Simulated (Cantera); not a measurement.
An adiabatic, constant-volume homogeneous reactor starts with C₂H₄ : O₂ : N₂ = 1 : 1.3 : 4.9 (molar parts), equivalence ratio 2.3, at 1575 K and 0.898 atm.

Cantera simulation using GRI-Mech 3.0 (53 species, 325 reactions); the numbers are that mechanism's predictions, not measurements. GRI-Mech 3.0 was tuned for natural gas; its chemistry of ethylene as a main component is partial and can be far from experiment. Above 3000 K some thermodynamic fits are extrapolated.

Q: Predict: time of steepest temperature rise; temperature at 9.00 s; equilibrium temperature; x(O₂) at 9.00 s; x(H₂O₂) at 9.00 s; x(H) at 9.00 s; x(HCN) at 9.00 s; x(CO₂) at 9.00 s; x(H₂O) at 9.00 s.

A: 
```
Quantity                                                             Value
---------------------------------  ---------------------------------------
time of steepest temperature rise                                  22.5 µs
temperature at 9.00 s                                               2953 K
equilibrium temperature                                             2953 K
x(O₂) at 9.00 s                    7.93e-5 (gas-phase equilibrium 7.93e-5)
x(H₂O₂) at 9.00 s                  1.07e-8 (gas-phase equilibrium 1.07e-8)
x(H) at 9.00 s                       0.0361 (gas-phase equilibrium 0.0361)
x(HCN) at 9.00 s                   7.77e-7 (gas-phase equilibrium 7.77e-7)
x(CO₂) at 9.00 s                   0.00980 (gas-phase equilibrium 0.00980)
x(H₂O) at 9.00 s                     0.0508 (gas-phase equilibrium 0.0508)
```
